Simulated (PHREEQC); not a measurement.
Part of a PHREEQC output (ion-association model, wateq4f.dat) (species under 1e-09 mol/kgw left out):

```
Initial solution 1.

-----------------------------Solution composition------------------------------

	Elements           Molality       Moles

	C(4)              3.909e-02   3.909e-02  Equilibrium with CO2(g)
	Cl                1.011e-03   1.011e-03
	Li                9.200e-04   9.200e-04
	S(6)              4.300e-03   4.300e-03

----------------------------Description of solution----------------------------

                                       pH  =   2.171      Charge balance
                                       pe  =   4.000
                        Activity of water  =   0.999
                 Ionic strength (mol/kgw)  =   1.132e-02
                       Mass of water (kg)  =   1.000e+00
                 Total alkalinity (eq/kg)  =  -8.691e-03
                       Total CO2 (mol/kg)  =   3.909e-02
                       Temperature (°C)  =  20.00
                  Electrical balance (eq)  =  -2.316e-16
 Percent error, 100*(Cat-|An|)/(Cat+|An|)  =  -0.00
                               Iterations  =  12
                                  Total H  = 1.110211e+02
                                  Total O  = 5.560159e+01

----------------------------Distribution of species----------------------------

                                               Log       Log       Log    mole V
   Species          Molality    Activity  Molality  Activity     Gamma  cm³/mol

   H+              7.405e-03   6.738e-03    -2.130    -2.171    -0.041      0.00
   H2O             5.551e+01   9.991e-01     1.744    -0.000     0.000     18.05
C(4)          3.909e-02
   CO2             3.908e-02   3.919e-02    -1.408    -1.407     0.001     (0)
   HCO3-           2.677e-06   2.412e-06    -5.572    -5.618    -0.045     (0)
Cl            1.011e-03
   Cl-             1.011e-03   9.057e-04    -2.995    -3.043    -0.048     (0)
Li            9.200e-04
   Li+             9.121e-04   8.233e-04    -3.040    -3.084    -0.045     (0)
   LiSO4-          7.856e-06   7.070e-06    -5.105    -5.151    -0.046     (0)
S(6)          4.300e-03
   SO4-2           3.003e-03   1.967e-03    -2.522    -2.706    -0.184     (0)
   HSO4-           1.289e-03   1.158e-03    -2.890    -2.936    -0.047     (0)
   LiSO4-          7.856e-06   7.070e-06    -5.105    -5.151    -0.046     (0)

------------------------------Saturation indices-------------------------------

  Phase               SI** log IAP   log K(293 K,   1 atm)

  CO2(g)            0.00     -1.41   -1.41  CO2
  H2(g)           -12.34    -15.47   -3.13  H2
  H2O(g)           -1.64     -0.00    1.64  H2O
  O2(g)           -60.23    -63.08   -2.85  O2

**For a gas, SI = log10(fugacity). Fugacity = pressure * phi / 1 atm.
  For ideal gases, phi = 1.
```

Problem. What share of the S does its main species hold, and what mean charge does dissolved S carry?

Solution. SO4-2 holds 70 % of the S; over all its species the charge per S is -1.70.

No solid was allowed to form. Rows of some solids may be left out of the saturation table. The pe isn't typed and stays at its default of 4, so the indices of metals, sulfur and redox gases mean little.
